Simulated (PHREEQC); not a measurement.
Predominance of Ag at 25 °C: total Ag 9e-06 mol/kgw, P 0.00011, in an inert sodium salt; pH is set by adding NaOH or an inert acid, and the ionic strength runs from 0.010 to 0.15 mol/kgw over the map. No CO2 enters from the air. The second axis is pe, inside the stability field of water, with full redox equilibrium. The run lets Ag2O, Ag3PO4, AgMetal precipitate or redissolve, and no other solid.  Each point names the form that holds most of the Ag.

Equilibrium calculation in PHREEQC: ion-association model, wateq4f.dat.

Question: Which form predominates at each of these points? (1) pH 3, pe 14 (Eh 0.83 V); (2) pH 13, pe 0.5 (Eh 0.03 V); (3) pH 1, pe 17 (Eh 1.01 V); (4) pH 7, pe -4 (Eh -0.24 V).

Answer: (1) Ag+; (2) AgMetal (solid); (3) Ag+; (4) AgMetal (solid).

Phases and species missing from the database can't appear, and slow reactions may keep a real system off this map. H3PO4, which wateq4f.dat lacks, is added to it with the constant of phreeqc.dat. The database has no phosphate complexes of Ag.
